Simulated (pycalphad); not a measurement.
Invariant reactions of Si-V

CALPHAD calculation (pycalphad, COST 507 light-alloy database (1999)), 1 atm. The data set is of 1999 and partly superseded. Diffusion is slow at the low end, where real alloys seldom reach equilibrium.

```json
[
 {"type": "eutectic", "reaction on cooling": "liquid → SI3V5 + SIV3", "T (K)": "2190.8", "V in phase 1 (wt.%)": "75.1", "V in phase 2 (wt.%)": "82.9", "V in phase 3 (wt.%)": "84.3"},
 {"type": "eutectic", "reaction on cooling": "liquid → SIV3 + bcc", "T (K)": "2081.1", "V in phase 1 (wt.%)": "87.8", "V in phase 2 (wt.%)": "93.0", "V in phase 3 (wt.%)": "94.3"},
 {"type": "peritectic", "reaction on cooling": "liquid + SI3V5 → SI5V6", "T (K)": "1943.1", "V in phase 1 (wt.%)": "56.0", "V in phase 2 (wt.%)": "68.5", "V in phase 3 (wt.%)": "75.1"},
 {"type": "eutectic", "reaction on cooling": "liquid → SI2V + SI5V6", "T (K)": "1924.0", "V in phase 1 (wt.%)": "47.6", "V in phase 2 (wt.%)": "55.0", "V in phase 3 (wt.%)": "68.5"},
 {"type": "eutectic", "reaction on cooling": "liquid → diamond (Si) + SI2V", "T (K)": "1675.1", "V in phase 1 (wt.%)": "none", "V in phase 2 (wt.%)": "5.4", "V in phase 3 (wt.%)": "47.6"},
 {"type": "eutectoid", "reaction on cooling": "SI5V6 → SI2V + SI3V5", "T (K)": "1434.6", "V in phase 1 (wt.%)": "47.6", "V in phase 2 (wt.%)": "68.5", "V in phase 3 (wt.%)": "75.1"}
]
```

Phases 1 to 3 are ordered by rising V content. The map covers 500 K to 2850 K; reactions that its mapper missed or could not classify are not listed.

Database names, with the compositions (at.%) that they take in these runs: SI3V5: V 62 Si 38; SIV3: V 75-80 Si 20-25; SI2V: Si 67 V 33; SI5V6: V 55 Si 45. An entry "none" or "no" means that the model of the phase leaves that element out.
